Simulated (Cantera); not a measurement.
A perfectly stirred reactor is fed with C₂H₆ : O₂ : N₂ = 1 : 2.33 : 8.77 (molar parts), at 4.93 atm; it is adiabatic with a 450 K inlet, and is followed from long to short residence time, starting on the burning branch (τ in s: 0.052, 0.024, 0.011, 0.0051, 0.0023, 0.0011, 0.0005, 0.00023, 0.00011, 4.9e-05).

Detailed kinetics in Cantera: GRI-Mech 3.0 (53 species, 325 reactions).

Task: What does this change do: pressure from 4.93 atm to 2.66 atm?

Result: 
```tsv
quantity	before	after
blow-out, bracketed by the residence times tried	burning at 0.110 ms, out at 49.0 µs	burning at 0.230 ms, out at 0.110 ms
x(C₂H₆) at τ = 52.0 ms	9.98e-7	1.23e-6
x(O₂) at τ = 52.0 ms	0.000105	0.000123
x(HCO) at τ = 52.0 ms	8.06e-8	9.28e-8
x(CH₃) at τ = 52.0 ms	7.18e-5	7.99e-5
x(OH) at τ = 52.0 ms	9.92e-5	0.000161
x(C₂H₆) at τ = 1.10 ms	4.08e-5	4.29e-5
x(O₂) at τ = 1.10 ms	0.00234	0.00227
x(HCO) at τ = 1.10 ms	7.54e-7	1.44e-6
x(CH₃) at τ = 1.10 ms	0.000612	0.000633
x(OH) at τ = 1.10 ms	0.000244	0.000438
```
